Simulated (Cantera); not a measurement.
Charge: 1 mol acetone, 1.7 mol H2, equilibrated at 1 atm.

Method: chemical equilibrium by Gibbs-energy minimisation in Cantera with the NASA 1993 tables (ideal gas, pure condensed phases). Candidate condensed phases: C, C6H6, C7H8, C8H18, H2O; 110 gas species. The feed counts by its element totals alone. Kinetics and transport are ignored. All values below are at 1827 °C.

Base state: H2 0.821, CO 0.175, H 0.00280, C2H2 (acetylene) 0.00119, CH4 0.000225, CH3 1.50e-5, H2O 1.17e-5 (mole fractions); condensed: C(graphite).

**Question.** What changes in the equilibrium state with this change: pressure from 1 atm to 12.0 Torr?

**Answer.** 
```csv
species,before,after
H2,0.821,0.803
CO,0.175,0.174
H,0.00280,0.0221
CH4,0.000225,3.41e-6
H2O,1.17e-5,1.79e-7
CH3,1.50e-5,1.82e-6
C2H2 (acetylene),0.00119,0.00116
"C(graphite), mol",1.99,1.99
```
